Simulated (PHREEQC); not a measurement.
Metal-bearing waste water: an equilibrium model

Dissolve 0.059 mol CuSO4, 0.00034 mol NiCl2, 0.00023 mol NaHCO3 and 4.5e-05 mol NaCl per kg of water at 8.6 °C. Closed to the air; pH follows from the charge balance.

Computed with PHREEQC (ion-association model, wateq4f.dat).

Problem. Give the saturation index SI = log(IAP/K) of Cu(OH)2 (Cu(OH)2), Malachite (Cu2(OH)2CO3), Tenorite (CuO), Atacamite (Cu2(OH)3Cl), Morenosite (NiSO4:7H2O), before anything precipitates. Which could form?

Solution. Cu(OH)2 -0.90; Malachite +0.52; Tenorite +0.12; Atacamite +0.23; Morenosite -3.60. Supersaturated: Malachite, Tenorite, Atacamite. (pH 5.15.)

At this temperature some constants are extrapolated from 25 °C, and those without enthalpy data are left unchanged.
